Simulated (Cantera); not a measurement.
# Reactions in the system H-O-Zr

Source: NASA polynomial tables (part measured, part estimated), evaluated in Cantera. Values are per mole of reaction as written; species without (g) are pure solids or liquids, kept so even where they would boil at 1 bar.

Zr + 2 H2O2(g) → ZrO2 + 2 H2O(g)

| T (K) | ΔH° (kJ) | ΔS° (J/K) | ΔG° (kJ) | log10 K | condensed phases |
|---|---|---|---|---|---|
| 623 | -1304.6 | -70.9 | -1260.5 | 105.68 | Zr(α), ZrO2(monoclinic) |
| 823 | -1303.4 | -69.1 | -1246.5 | 79.11 | Zr(α), ZrO2(monoclinic) |
| 1023 | -1302.7 | -68.4 | -1232.8 | 62.94 | Zr(α), ZrO2(monoclinic) |
| 1223 | -1306.0 | -71.3 | -1218.8 | 52.06 | Zr(β), ZrO2(monoclinic) |
| 1423 | -1304.8 | -70.4 | -1204.7 | 44.22 | Zr(β), ZrO2(monoclinic) |
| 1623 | -1298.5 | -66.1 | -1191.2 | 38.34 | Zr(β), ZrO2(tetragonal) |
| 1823 | -1298.8 | -66.3 | -1178.0 | 33.75 | Zr(β), ZrO2(tetragonal) |
| 2023 | -1299.5 | -66.6 | -1164.7 | 30.07 | Zr(β), ZrO2(tetragonal) |
| 2223 | -1322.1 | -77.3 | -1150.3 | 27.03 | Zr(l), ZrO2(tetragonal) |
| 2423 | -1324.5 | -78.3 | -1134.8 | 24.46 | Zr(l), ZrO2(tetragonal) |
| 2623 | -1326.8 | -79.2 | -1119.0 | 22.28 | Zr(l), ZrO2(s) |
